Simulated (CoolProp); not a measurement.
A single-stage vapour-compression cycle with CF3OCH3 (HFE-143m): evaporating at 264.15 K (dew point), condensing at 301.15 K (bubble point), superheat 2 K, subcooling 2 K, compressor efficiency 0.7, no pressure losses. Each further row changes one setting.

Computed with CoolProp (reference Helmholtz-energy equation of state, Akasaka 2012).

| case | cooling COP | pressure ratio | discharge temperature (K) | refrigerating effect (kJ/kg) | volumetric capacity (kJ/m³) |
|---|---|---|---|---|---|
| as stated | 4.24 | 3.40 | 314.9 | 157 | 1400 |
| evaporating temperature 269.15 K | 5.11 | [?] | 312.9 | 160 | 1710 |
| condensing temperature 296.15 K | [?] | [?] | 308.9 | 164 | 1470 |
| subcooling 7 K | [?] | 3.40 | 314.9 | 164 | 1470 |
| superheat 12 K | 4.27 | 3.40 | 325.3 | [?] | [?] |
| compressor efficiency 0.6 | [?] | 3.40 | [?] | 157 | 1400 |

Task: Fill in the missing entries.

Result: 
- evaporating temperature 269.15 K, pressure ratio: 2.82
- condensing temperature 296.15 K, cooling COP: 5.05
- condensing temperature 296.15 K, pressure ratio: 2.94
- subcooling 7 K, cooling COP: 4.44
- superheat 12 K, refrigerating effect (kJ/kg): 166
- superheat 12 K, volumetric capacity (kJ/m³): 1420
- compressor efficiency 0.6, cooling COP: 3.63
- compressor efficiency 0.6, discharge temperature (K): 320.6
